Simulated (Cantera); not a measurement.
An adiabatic, constant-pressure homogeneous reactor starts with C2H4 : O2 : N2 = 1 : 2 : 19.4 (molar parts), equivalence ratio 1.5, at 975 K and 2180 Torr. Integrator tolerance rtol = 1e-08.

Cantera simulation using GRI-Mech 3.0 (53 species, 325 reactions); the numbers are that mechanism's predictions, not measurements. GRI-Mech 3.0 was tuned for natural gas; its chemistry of ethylene as a main component is partial and can be far from experiment. Below about 1000 K GRI-Mech 3.0 lacks low-temperature oxidation paths.

Question: What does this change do: C2H4 1 to 0.65 parts?

Answer: 
```tsv
quantity	before	after
time of steepest temperature rise	0.698 s	0.739 s
temperature at 4.00 s	1907 K	2022 K
equilibrium temperature	1907 K	2022 K
x(C2H4) at 4.00 s	<1e-12 (gas-phase equilibrium <1e-12)	<1e-12 (gas-phase equilibrium <1e-12)
x(O2) at 4.00 s	2.80e-8 (gas-phase equilibrium 2.80e-8)	0.00239 (gas-phase equilibrium 0.00237)
x(H2O2) at 4.00 s	2.20e-11 (gas-phase equilibrium 2.20e-11)	9.71e-9 (gas-phase equilibrium 9.65e-9)
x(N2O) at 4.00 s	2.32e-10 (gas-phase equilibrium 2.18e-10)	9.26e-8 (gas-phase equilibrium 9.23e-8)
x(HO2) at 4.00 s	1.32e-11 (gas-phase equilibrium 1.32e-11)	1.08e-7 (gas-phase equilibrium 1.07e-7)
x(C2H2) at 4.00 s	<1e-12 (gas-phase equilibrium <1e-12)	<1e-12 (gas-phase equilibrium <1e-12)
x(HCN) at 4.00 s	3.87e-8 (gas-phase equilibrium 2.77e-8)	<1e-12 (gas-phase equilibrium <1e-12)
```

Question: What does this change do: pressure from 2180 Torr to 5100 Torr?

Answer: 
| quantity | before | after |
|---|---|---|
| time of steepest temperature rise | 0.698 s | 0.437 s |
| temperature at 4.00 s | 1907 K | 1907 K |
| equilibrium temperature | 1907 K | 1907 K |
| x(C2H4) at 4.00 s | <1e-12 (gas-phase equilibrium <1e-12) | <1e-12 (gas-phase equilibrium <1e-12) |
| x(O2) at 4.00 s | 2.80e-8 (gas-phase equilibrium 2.80e-8) | 1.20e-8 (gas-phase equilibrium 1.20e-8) |
| x(H2O2) at 4.00 s | 2.20e-11 (gas-phase equilibrium 2.20e-11) | 2.21e-11 (gas-phase equilibrium 2.21e-11) |
| x(N2O) at 4.00 s | 2.32e-10 (gas-phase equilibrium 2.18e-10) | 2.22e-10 (gas-phase equilibrium 2.18e-10) |
| x(HO2) at 4.00 s | 1.32e-11 (gas-phase equilibrium 1.32e-11) | 8.64e-12 (gas-phase equilibrium 8.64e-12) |
| x(C2H2) at 4.00 s | <1e-12 (gas-phase equilibrium <1e-12) | <1e-12 (gas-phase equilibrium <1e-12) |
| x(HCN) at 4.00 s | 3.87e-8 (gas-phase equilibrium 2.77e-8) | 7.36e-8 (gas-phase equilibrium 6.49e-8) |
